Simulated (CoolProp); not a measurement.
The fluid at 298.15 K and 1.13 MPa (liquid) is heated at constant pressure to 473.3 K. The same conditions are run with several fluids, on thermodynamics alone (safety and materials aside).

Values from CoolProp's reference Helmholtz-energy equation of state of each fluid (R113: Marx 1992; R11: Jacobsen 1992; water: Wagner 2002; acetone: Lemmon 2006; R152A: Outcalt 1996).

Task: Rank R113, R11, water, acetone, R152A by heat (kJ/kg), highest first.

Result: water (2710), acetone (776), R152A (502), R11 (285), R113 (270)

| fluid | final density (kg/m³) |
|---|---|
| R113 | 62.3 |
| R11 | 43.4 |
| water | 5.53 |
| acetone | 19.2 |
| R152A | 19.9 |
